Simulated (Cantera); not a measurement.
A freely propagating, adiabatic, planar premixed flame of 8.93 % C2H4, 19.1 % O2, 72.0 % N2, equivalence ratio 1.4, unburnt at 650 K and 0.326 atm; mixture-averaged transport, grid criteria slope 0.08 and curve 0.16, no radiation.

Detailed kinetics in Cantera: GRI-Mech 3.0 (53 species, 325 reactions). GRI-Mech 3.0 was tuned for natural gas; its chemistry of ethylene as a main component is partial and can be far from experiment. Burning velocities carry a grid error of a few per cent, more on coarse grids.

Q: Predict: laminar burning velocity; thermal thickness; peak x(HCN); peak x(CH2); peak x(OH).

A: 
```
Item                         Value
------------------------  --------
laminar burning velocity  330 cm/s
thermal thickness         0.665 mm
peak x(HCN)                2.87e-5
peak x(CH2)               0.000219
peak x(OH)                 0.00891
```
